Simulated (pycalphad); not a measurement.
**Invariant reactions of Si-Sn**

CALPHAD calculation (pycalphad, COST 507 light-alloy database (1999)), 1 atm. The data set is of 1999 and partly superseded.

| type | reaction on cooling | T (K) | Sn in phase 1 (at.%) | Sn in phase 2 (at.%) | Sn in phase 3 (at.%) |
|---|---|---|---|---|---|
| eutectic | LIQUID → DIAMOND_A4 + BCT_A5 | 505.1 | <0.01 | >99.99 | 100 |

Phases 1 to 3 are ordered by rising Sn content. The map covers 500 K to 2350 K; reactions that its mapper missed or could not classify are not listed.

DIAMOND_A4 is diamond (Si); BCT_A5 is bct (Sn).
